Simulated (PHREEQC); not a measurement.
PHREEQC input (ion-association model, phreeqc.dat):

```
SOLUTION 1
  temp 20
  units mol/kgw
  pH 7 charge
  Cl 0.06957
  N(-3) 0.069
  S(6) 0.0012
  Na 0.0024
  Li 0.00057
END
```

Output (species under 1e-10 mol/kgw left out):

```
Initial solution 1.

-----------------------------Solution composition------------------------------

	Elements           Molality       Moles

	Cl                6.957e-02   6.957e-02
	Li                5.700e-04   5.700e-04
	N(-3)             6.900e-02   6.900e-02
	Na                2.400e-03   2.400e-03
	S(6)              1.200e-03   1.200e-03

----------------------------Description of solution----------------------------

                                       pH  =   5.386      Charge balance
                                       pe  =   4.000
    Specific Conductance (µS/cm,  20°C)  = 8088
                        Density (g/cm³)  =   0.99957
                               Volume (L)  =   1.00432
                        Activity of water  =   0.998
                 Ionic strength (mol/kgw)  =   7.253e-02
                       Mass of water (kg)  =   1.000e+00
                 Total alkalinity (eq/kg)  =   4.743e-13
                       Temperature (°C)  =  20.00
                  Electrical balance (eq)  =   5.835e-11
 Percent error, 100*(Cat-|An|)/(Cat+|An|)  =   0.00
                               Iterations  =   6
                                  Total H  = 1.112884e+02
                                  Total O  = 5.551102e+01

----------------------------Distribution of species----------------------------

                                               Log       Log       Log    mole V
   Species          Molality    Activity  Molality  Activity     Gamma  cm³/mol

   H+              4.895e-06   4.110e-06    -5.310    -5.386    -0.076      0.00
   OH-             2.112e-09   1.662e-09    -8.675    -8.779    -0.104     -4.04
   H2O             5.551e+01   9.976e-01     1.744    -0.001     0.000     18.05
Cl            6.957e-02
   Cl-             6.957e-02   5.502e-02    -1.158    -1.260    -0.102     18.12
Li            5.700e-04
   Li+             5.691e-04   4.636e-04    -3.245    -3.334    -0.089     -1.05
   LiSO4-          9.224e-07   7.420e-07    -6.035    -6.130    -0.095     (0)
N(-3)         6.900e-02
   NH4+            6.868e-02   5.312e-02    -1.163    -1.275    -0.112     17.97
   NH4SO4-         3.132e-04   2.509e-04    -3.504    -3.600    -0.096     36.44
   NH3             5.057e-06   5.142e-06    -5.296    -5.289     0.007     24.19
Na            2.400e-03
   Na+             2.396e-03   1.929e-03    -2.621    -2.715    -0.094     -1.43
   NaSO4-          4.244e-06   3.432e-06    -5.372    -5.464    -0.092     15.96
S(6)          1.200e-03
   SO4-2           8.815e-04   3.667e-04    -3.055    -3.436    -0.381     14.65
   NH4SO4-         3.132e-04   2.509e-04    -3.504    -3.600    -0.096     36.44
   NaSO4-          4.244e-06   3.432e-06    -5.372    -5.464    -0.092     15.96
   LiSO4-          9.224e-07   7.420e-07    -6.035    -6.130    -0.095     (0)
   HSO4-           1.643e-07   1.317e-07    -6.784    -6.881    -0.096     40.12

------------------------------Saturation indices-------------------------------

  Phase               SI** log IAP   log K(293 K,   1 atm)

  H2(g)           -18.81    -21.90   -3.09  H2
  H2O(g)           -1.63     -0.00    1.63  H2O
  Halite           -5.54     -3.97    1.57  NaCl
  NH3(g)           -7.19     -5.29    1.90  NH3
  O2(g)           -47.37    -50.22   -2.85  O2

**For a gas, SI = log10(fugacity). Fugacity = pressure * phi / 1 atm.
  For ideal gases, phi = 1.
```

This is a speciation only: nothing precipitates in the calculation. Species that the database lacks are ignored. Rows of some solids may be left out of the saturation table. The pe isn't typed and stays at its default of 4, so the indices of metals, sulfur and redox gases mean little.
